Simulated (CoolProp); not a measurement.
A single-stage vapour-compression cycle with the fluid: evaporating at 257.15 K (dew point), condensing at 297.15 K (bubble point), superheat 2 K, subcooling 5 K, compressor efficiency 0.85, no pressure losses. The same conditions are run with several fluids, on thermodynamics alone (safety and materials aside).

The numbers come from the reference Helmholtz-energy equation of state of each fluid (R141b: Lemmon 2006; hydrogen sulfide: Lemmon 2006; 1-butene: Lemmon 2005; sulfur dioxide: Gao 2016; R507A: Lemmon 2003; R152A: Outcalt 1996) in CoolProp. Blends and air are pseudo-pure fits.

```json
[
 {"fluid": "R141b", "cooling COP": "4.99", "pressure ratio": "5.90", "discharge temperature (K)": "317.0", "refrigerating effect (kJ/kg)": "?", "volumetric capacity (kJ/m³)": "?"},
 {"fluid": "hydrogen sulfide", "cooling COP": "4.63", "pressure ratio": "3.15", "discharge temperature (K)": "357.5", "refrigerating effect (kJ/kg)": "416", "volumetric capacity (kJ/m³)": "4480"},
 {"fluid": "1-butene", "cooling COP": "4.89", "pressure ratio": "4.22", "discharge temperature (K)": "309.6", "refrigerating effect (kJ/kg)": "327", "volumetric capacity (kJ/m³)": "600"},
 {"fluid": "sulfur dioxide", "cooling COP": "4.76", "pressure ratio": "4.93", "discharge temperature (K)": "377.1", "refrigerating effect (kJ/kg)": "348", "volumetric capacity (kJ/m³)": "?"},
 {"fluid": "R507A", "cooling COP": "4.47", "pressure ratio": "3.43", "discharge temperature (K)": "307.4", "refrigerating effect (kJ/kg)": "128", "volumetric capacity (kJ/m³)": "2400"},
 {"fluid": "R152A", "cooling COP": "4.83", "pressure ratio": "4.06", "discharge temperature (K)": "?", "refrigerating effect (kJ/kg)": "265", "volumetric capacity (kJ/m³)": "?"}
]
```

### Question
Complete the blanks.

### Answer

- R141b, refrigerating effect (kJ/kg): 207
- R141b, volumetric capacity (kJ/m³): 145
- sulfur dioxide, volumetric capacity (kJ/m³): 815
- R152A, discharge temperature (K): 321.7
- R152A, volumetric capacity (kJ/m³): 1220
